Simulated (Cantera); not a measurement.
A Cantera script and what it prints.

```python
import numpy as np
import cantera as ct

gas_names = """
    H Cs H2O O3
""".split()
cond_names = """
    CsOH(a) CsOH(b) CsOH(c) CsOH(L)
""".split()


# ... load() reads the species with a 1 bar reference pressure and builds the phases ...
species = {s.name: s for s in load("nasa_gas.yaml", gas_names) + load("nasa_condensed.yaml", cond_names)}
# Each term lists the table entries of one substance; the one whose range holds T is used.
reactions = {
    'H(g) + CsOH = Cs(g) + H2O(g)':
        [(-1, ['H']), (-1, ['CsOH(a)', 'CsOH(b)', 'CsOH(c)', 'CsOH(L)']), (1, ['Cs']), (1, ['H2O'])],
    'O3(g) + 3 Cs(g) + 3 H(g) = 3 CsOH':
        [(-1, ['O3']), (-3, ['Cs']), (-3, ['H']), (3, ['CsOH(a)', 'CsOH(b)', 'CsOH(c)', 'CsOH(L)'])],
}


def pick(names, T):
    return next(species[n] for n in names if species[n].thermo.min_temp <= T <= species[n].thermo.max_temp)


results = []
for label, terms in reactions.items():
    print(label)
    print("     T/K   dH/kJ  dS/(J/K)   dG/kJ   log10 K")
    for T in [300, 1048, 1098, 1148, 1198, 1248, 1298, 1348, 1398, 1448, 1498, 1548]:
        used = [(nu, pick(names, T)) for nu, names in terms]
        dH = sum(nu * s.thermo.h(T) for nu, s in used) / 1e6
        dS = sum(nu * s.thermo.s(T) for nu, s in used) / 1e3
        dG = dH - T * dS / 1e3
        logK = -dG * 1e6 / (ct.gas_constant * T * np.log(10))
        results.append((label, T, dH, dS, dG, logK, [s.name for _, s in used]))
        print(f"{T:8g} {dH:8.1f} {dS:8.1f} {dG:8.1f} {logK:8.2f}")
```

Result:

```
H(g) + CsOH = Cs(g) + H2O(g)
     T/K   dH/kJ  dS/(J/K)   dG/kJ   log10 K
     300     33.3    150.8    -11.9     2.07
    1048    -10.5     74.5    -88.6     4.42
    1098    -12.5     72.7    -92.3     4.39
    1148    -14.4     70.9    -95.9     4.36
    1198    -16.4     69.3    -99.4     4.33
    1248    -18.2     67.8   -102.8     4.30
    1298    -20.1     66.3   -106.2     4.27
    1348    -21.9     64.9   -109.4     4.24
    1398    -23.7     63.6   -112.7     4.21
    1448    -25.5     62.4   -115.8     4.18
    1498    -27.2     61.2   -118.9     4.15
    1548    -29.0     60.1   -121.9     4.11
O3(g) + 3 Cs(g) + 3 H(g) = 3 CsOH
     T/K   dH/kJ  dS/(J/K)   dG/kJ   log10 K
     300  -2275.4   -813.5  -2031.3   353.68
    1048  -2191.0   -664.7  -1494.4    74.48
    1098  -2187.8   -661.7  -1461.2    69.51
    1148  -2184.5   -658.8  -1428.2    64.98
    1198  -2181.3   -656.1  -1395.3    60.84
    1248  -2178.0   -653.4  -1362.6    57.03
    1298  -2174.8   -650.9  -1330.0    53.52
    1348  -2171.6   -648.4  -1297.5    50.28
    1398  -2168.4   -646.1  -1265.1    47.27
    1448  -2165.2   -643.8  -1232.9    44.47
    1498  -2162.0   -641.7  -1200.8    41.87
    1548  -2158.9   -639.7  -1168.7    39.44
```

Standard-state values (1 bar) from the NASA 1993 polynomials, evaluated with Cantera. Condensed species are held in their standard states even where they would react or evaporate.
